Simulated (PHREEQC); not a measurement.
Predominance of Cd at 25 °C: total Cd 0.0001 mol/kgw, in an inert sodium salt; pH is set by adding NaOH or an inert acid, and the ionic strength runs from 0.10 to 0.49 mol/kgw over the map. No CO2 enters from the air. The second axis is log10 of total C(4) in mol/kgw; Cd is present as Cd, under 0.21 atm of O2. Solids allowed: Cd(OH)2, Otavite. Others were left out.  Each point names the form that holds most of the Cd.

The numbers come from PHREEQC with the ion-association model, wateq4f.dat.

```
log total C(4) | pH from 2 to 12 in steps of 0.83
    -1 | 1 1 1 1 2 2 2 2 2 2 2 2 3
  -1.5 | 1 1 1 1 1 2 2 2 2 2 2 2 3
    -2 | 1 1 1 1 1 2 2 2 2 2 2 2 3
  -2.5 | 1 1 1 1 1 2 2 2 2 2 2 2 3
    -3 | 1 1 1 1 1 1 2 2 2 2 2 3 3
  -3.5 | 1 1 1 1 1 1 2 2 2 2 2 3 3
    -4 | 1 1 1 1 1 1 1 2 2 2 2 3 3
  -4.5 | 1 1 1 1 1 1 1 1 1 3 3 3 3
    -5 | 1 1 1 1 1 1 1 1 1 3 3 3 3
  -5.5 | 1 1 1 1 1 1 1 1 1 3 3 3 3
    -6 | 1 1 1 1 1 1 1 1 1 3 3 3 3
  -6.5 | 1 1 1 1 1 1 1 1 1 3 3 3 3
    -7 | 1 1 1 1 1 1 1 1 1 3 3 3 3
```

Key: 1 = Cd+2, 2 = Otavite (solid), 3 = Cd(OH)2 (solid).

Phases and species missing from the database can't appear, and slow reactions may keep a real system off this map.
